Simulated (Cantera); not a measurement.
Cantera with NASA thermochemical tables; ideal gases at 1 bar, condensed phases pure. Values are per mole of reaction as written; species without (g) are pure solids or liquids, kept so even where they would boil at 1 bar.

### Question
Between 300 and 973 K, where is each reaction favourable under standard conditions?
- H2O(g) + 2 CrN → H2(g) + Cr2N + NO(g)

### Answer
- H2O(g) + 2 CrN → H2(g) + Cr2N + NO(g): ΔG° is 399 kJ at 300 K and 303 kJ at 973 K; it stays positive (K < 1). ΔH° is 444 kJ and ΔS° 145 J/K at 973 K.
